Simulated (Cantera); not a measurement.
A perfectly stirred reactor is fed with C2H6 : O2 : N2 = 1 : 5.56 : 20.9 (molar parts), at 3.06 atm; it is adiabatic with a 450 K inlet, and is followed from long to short residence time, starting on the burning branch (τ in s: 0.2, 0.068, 0.023, 0.0078, 0.0026, 0.00089, 0.0003, 0.0001, 3.5e-05, 1.2e-05, 4e-06).

Model: GRI-Mech 3.0 (53 species, 325 reactions), integrated in Cantera.

One state of this run: T (K) = 1812; x C2H6 = 1.88e-5; x O2 = 0.0751; x NO = 1.33e-5; x H2O2 = 4.97e-7; x HCO = 5.37e-7; x CH2O = 9.26e-6. x: mole fraction; the columns are a selection and need not sum to one.

**Question.** Which value of τ (s) does it belong to?
A) 0.20
B) 3.5e-5
C) 0.00030
D) 0.00089

**Answer.** D, 0.00089
